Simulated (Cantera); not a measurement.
An isothermal, constant-pressure homogeneous reactor starts with 56.6 % CH₄, 41.9 % CO₂, 1.53 % N₂, at 1925 K and 210000 Pa.

Model: GRI-Mech 3.0 (53 species, 325 reactions), integrated in Cantera.

One state of this run: x CH₄ = 0.00398; x CO₂ = 0.000375; x CH₂CO = 1.14e-6; x HO₂ = <1e-12; x H₂ = 0.527. x: mole fraction; the columns are a selection and need not sum to one.

**Question.** Which value of t (s) does it belong to?
(A) 0.684
(B) 0.352
(C) 0.181
(D) 2.58

**Answer.** B, 0.352
